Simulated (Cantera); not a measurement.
**Dilute partial oxidation**

A perfectly stirred reactor is fed with 0.907 % C2H6, 4.63 % O2, 94.5 % N2, equivalence ratio 0.69, at 1.97 atm; it is held at 1200 K, and followed from long to short residence time.

Detailed kinetics in Cantera: GRI-Mech 3.0 (53 species, 325 reactions). The temperature is held fixed by assumption; the heat of reaction is taken as removed at once.

```tsv
τ (s)	x C2H6	x O2	x NO2	x OH	x NO
8.4	7.05e-7	0.0145	3.48e-8	8.67e-6	3.20e-7
2.1	1.89e-6	0.0146	2.79e-8	1.23e-5	2.80e-7
0.55	4.79e-6	0.0147	1.37e-8	1.74e-5	1.86e-7
0.14	1.21e-5	0.0151	4.84e-9	2.47e-5	1.04e-7
0.036	3.35e-5	0.0161	1.76e-9	3.13e-5	5.97e-8
0.0091	0.000160	0.0202	6.15e-10	2.34e-5	1.91e-8
0.0023	0.000980	0.0305	1.32e-10	1.36e-5	1.38e-9
0.00060	0.00889	0.0462	<1e-12	1.09e-7	<1e-12
0.00015	0.00906	0.0463	<1e-12	6.82e-9	<1e-12
```
x: mole fraction; the columns are a selection and need not sum to one.
